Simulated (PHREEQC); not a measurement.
Dissolve 0.0065 mol/kgw NaBF4, 0.00019 mol/kgw NH4F and 0.0055 mol/kgw (NH4)2SiF6 at 25 °C. It is in equilibrium with CO2 at log p = -3.4 (atm). Otherwise closed; pH follows from the charge balance.

Model: ion-association model, wateq4f.dat, run in PHREEQC.

Q: Give the saturation index SI = log(IAP/K) of Quartz (SiO2), SiO2(a) (SiO2), Chalcedony (SiO2), before anything precipitates. Which could form?

A: Quartz -0.63; SiO2(a) -1.90; Chalcedony -1.06. All of them are undersaturated. (pH 3.00.)

SiF6-2 is the database's only silicon fluoride. Real BF4- forms and hydrolyses slowly; the run takes it at equilibrium.
